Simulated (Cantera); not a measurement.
# Reactions in the system Ba-H-N-O

Cantera with NASA thermochemical tables; ideal gases at 1 bar, condensed phases pure. Values are per mole of reaction as written; species without (g) are pure solids or liquids, kept so even where they would boil at 1 bar.

N(g) + 2 Ba(OH)2 ⇌ NO2(g) + 2 Ba + 2 H2O(g)

| T (K) | ΔH° (kJ) | ΔS° (J/K) | ΔG° (kJ) | log10 K | condensed phases |
|---|---|---|---|---|---|
| 300 | 970.4 | 374.6 | 858.0 | -149.39 | Ba(OH)2(s), Ba(s) |
| 1250 | 870.6 | 221.1 | 594.2 | -24.83 | Ba(OH)2(l), Ba(l) |
| 1300 | 866.7 | 218.0 | 583.2 | -23.43 | Ba(OH)2(l), Ba(l) |
| 1350 | 862.8 | 215.1 | 572.4 | -22.15 | Ba(OH)2(l), Ba(l) |
| 1400 | 859.1 | 212.4 | 561.7 | -20.96 | Ba(OH)2(l), Ba(l) |
| 1450 | 855.4 | 209.8 | 551.2 | -19.85 | Ba(OH)2(l), Ba(l) |
| 1500 | 851.7 | 207.3 | 540.7 | -18.83 | Ba(OH)2(l), Ba(l) |
| 1550 | 848.2 | 205.0 | 530.4 | -17.88 | Ba(OH)2(l), Ba(l) |
